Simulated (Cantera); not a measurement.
**Equilibrium for fluorocarbon and chlorocarbon gases: CF4 + H2 + Si**

Charge: 1 mol CF4, 0.055 mol H2, 0.038 mol Si, at 1925 K and 2.80e-5 bar.

Equilibrium computed with Cantera from the NASA thermochemical tables; the gas is ideal and each condensed phase is pure. Candidate condensed phases: C, C6H6, C7H8, C8H18, Si, SiC; 113 gas species. Gases not in the tables: C2F6 and larger saturated fluorocarbons. Rates play no part.

| Property | Result |
|---|---|
| x(F) | 0.653 |
| x(CF2) | 0.242 |
| x(CF4) | 0.0479 |
| x(HF) | 0.0393 |
| x(SiF4) | 0.0136 |
| x(CF3) | 0.00241 |
| x(CF) | 0.00206 |
| x(SiF3) | 5.53e-6 |
| x(C2F2) | 1.19e-6 |
| n(C(graphite)) | 0.178 mol |
| gas amount | 2.796 mol |
| log10 activity of Si(l) (absent) | -19.27 |
